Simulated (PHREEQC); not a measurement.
PHREEQC input (ion-association model, wateq4f.dat):

```
SOLUTION 1
  temp 50
  units mol/kgw
  pH 7 charge
  Br 0.1
END
```

Output (species under 1e-12 mol/kgw left out):

```
Initial solution 1.

-----------------------------Solution composition------------------------------

	Elements           Molality       Moles

	Br                1.000e-01   1.000e-01

----------------------------Description of solution----------------------------

                                       pH  =   1.087      Charge balance
                                       pe  =   4.000
                        Activity of water  =   0.997
                 Ionic strength (mol/kgw)  =   1.000e-01
                       Mass of water (kg)  =   1.000e+00
                 Total alkalinity (eq/kg)  =  -1.000e-01
                       Temperature (°C)  =  50.00
                  Electrical balance (eq)  =   2.896e-15
 Percent error, 100*(Cat-|An|)/(Cat+|An|)  =   0.00
                               Iterations  =   7
                                  Total H  = 1.111124e+02
                                  Total O  = 5.550622e+01

----------------------------Distribution of species----------------------------

                                               Log       Log       Log    mole V
   Species          Molality    Activity  Molality  Activity     Gamma  cm³/mol

   H+              1.000e-01   8.188e-02    -1.000    -1.087    -0.087      0.00
   H2O             5.551e+01   9.966e-01     1.744    -0.001     0.000     18.23
Br            1.000e-01
   Br-             1.000e-01   7.720e-02    -1.000    -1.112    -0.112     (0)

------------------------------Saturation indices-------------------------------

  Phase               SI** log IAP   log K(323 K,   1 atm)

  H2(g)           -10.17    -13.42   -3.25  H2
  H2O(g)           -0.91     -0.00    0.91  H2O
  O2(g)           -55.06    -58.09   -3.03  O2

**For a gas, SI = log10(fugacity). Fugacity = pressure * phi / 1 atm.
  For ideal gases, phi = 1.
```

Precipitation was switched off in this run. Complexes and solids missing from the database can't appear. At this temperature some constants are extrapolated from 25 °C, and those without enthalpy data are left unchanged. Rows of some solids may be left out of the saturation table. The pe isn't typed and stays at its default of 4, so the indices of metals, sulfur and redox gases mean little. Solids whose constants lack an enthalpy keep their 25 °C log K in the table.
